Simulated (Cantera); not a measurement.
An isothermal, constant-pressure homogeneous reactor starts with 1.56 % C2H4, 0.675 % O2, 97.8 % N2, equivalence ratio 7.0, at 1525 K and 1000000 Pa.

Computed with Cantera and GRI-Mech 3.0 (53 species, 325 reactions). GRI-Mech 3.0 was tuned for natural gas; its chemistry of ethylene as a main component is partial and can be far from experiment. GRI-Mech 3.0 stops at C3 and has no aromatics, soot or wall deposition, so with more carbon than oxygen in the feed, carbon stays in small species such as C2H2 where larger ones or solid carbon would form.

One state of this run: x C2H4 = 0.00671; x O2 = 0.00214; x CH3 = 8.09e-5; x NO = 1.38e-7; x O = 4.82e-7; x C2H6 = 0.000113; x CH4 = 0.00106. x: mole fraction; the columns are a selection and need not sum to one.

**Question.** Which value of t (s) does it belong to?
A. 0.00447
B. 0.0174
C. 7.58e-5
D. 0.264

**Answer.** C, 7.58e-5
